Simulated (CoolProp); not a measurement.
A single-stage vapour-compression cycle with R1234ze(E): evaporating at 261.15 K (dew point), condensing at 294.15 K (bubble point), superheat 10 K, subcooling 0 K, compressor efficiency 0.8, no pressure losses. Each further row changes one setting.

Model: reference Helmholtz-energy equation of state, Thol 2016, in CoolProp.

```
case                              cooling COP  pressure ratio  discharge temperature (K)  refrigerating effect (kJ/kg)  volumetric capacity (kJ/m³)
--------------------------------  -----------  --------------  -------------------------  ----------------------------  ---------------------------
as stated                                5.46            3.24                      309.6                           156                         1120
evaporating temperature 266.15 K          ___             ___                      308.4                           ___                          ___
condensing temperature 289.15 K           ___            2.77                        ___                           163                         1170
subcooling 5 K                           5.70            3.24                      309.6                           163                         1170
superheat 20 K                            ___            3.24                      319.9                           ___                         1140
compressor efficiency 0.7                4.78            3.24                      313.8                           156                         1120
```

Task: Some entries are withheld; supply them.

Result: 
- evaporating temperature 266.15 K, cooling COP: 6.71
- evaporating temperature 266.15 K, pressure ratio: 2.66
- evaporating temperature 266.15 K, refrigerating effect (kJ/kg): 160
- evaporating temperature 266.15 K, volumetric capacity (kJ/m³): 1390
- condensing temperature 289.15 K, cooling COP: 6.61
- condensing temperature 289.15 K, discharge temperature (K): 304.1
- superheat 20 K, cooling COP: 5.52
- superheat 20 K, refrigerating effect (kJ/kg): 165
